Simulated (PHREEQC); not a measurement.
PHREEQC input (ion-association model, wateq4f.dat):

```
SOLUTION_SPECIES
  PO4-3 + 3H+ = H3PO4  # constants of phreeqc.dat
    -log_k 21.721
    -delta_h -10.1 kJ
SOLUTION 1
  temp 15
  units mol/kgw
  pH 7 charge
  P 0.2
  F 0.026
END
```

Output (species under 1e-10 mol/kgw left out):

```
Initial solution 1.

-----------------------------Solution composition------------------------------

	Elements           Molality       Moles

	F                 2.600e-02   2.600e-02
	P                 2.000e-01   2.000e-01

----------------------------Description of solution----------------------------

                                       pH  =   1.445      Charge balance
                                       pe  =   4.000
                        Activity of water  =   0.995
                 Ionic strength (mol/kgw)  =   4.155e-02
                       Mass of water (kg)  =   1.000e+00
                 Total alkalinity (eq/kg)  =  -2.260e-01
                       Temperature (°C)  =  15.00
                  Electrical balance (eq)  =   4.836e-15
 Percent error, 100*(Cat-|An|)/(Cat+|An|)  =   0.00
                               Iterations  =  12
                                  Total H  = 1.116384e+02
                                  Total O  = 5.630622e+01

----------------------------Distribution of species----------------------------

                                               Log       Log       Log    mole V
   Species          Molality    Activity  Molality  Activity     Gamma  cm³/mol

   H+              4.155e-02   3.586e-02    -1.381    -1.445    -0.064      0.00
   H2O             5.551e+01   9.955e-01     1.744    -0.002     0.000     18.03
F             2.600e-02
   HF              2.177e-02   2.198e-02    -1.662    -1.658     0.004     (0)
   H2F2            1.774e-03   1.791e-03    -2.751    -2.747     0.004     (0)
   F-              5.899e-04   4.874e-04    -3.229    -3.312    -0.083     (0)
   HF2-            4.546e-05   3.756e-05    -4.342    -4.425    -0.083     (0)
P             2.000e-01
   H3PO4           1.591e-01   1.606e-01    -0.798    -0.794     0.004     (0)
   H2PO4-          4.092e-02   3.441e-02    -1.388    -1.463    -0.075     (0)
   HPO4-2          1.139e-07   5.621e-08    -6.943    -7.250    -0.307     (0)

------------------------------Saturation indices-------------------------------

  Phase               SI** log IAP   log K(288 K,   1 atm)

  H2(g)           -10.89    -14.00   -3.11  H2
  H2O(g)           -1.78     -0.00    1.78  H2O
  O2(g)           -64.92    -67.73   -2.81  O2

**For a gas, SI = log10(fugacity). Fugacity = pressure * phi / 1 atm.
  For ideal gases, phi = 1.
```

No solid was allowed to form. Complexes and solids missing from the database can't appear. wateq4f.dat counts part of the HF as a dimer, H2F2, which phreeqc.dat doesn't know; its constant is uncertain. H3PO4, which wateq4f.dat lacks, is added to it with the constant of phreeqc.dat. Rows of some solids may be left out of the saturation table. The pe isn't typed and stays at its default of 4, so the indices of metals, sulfur and redox gases mean little. Solids whose constants lack an enthalpy keep their 25 °C log K in the table.
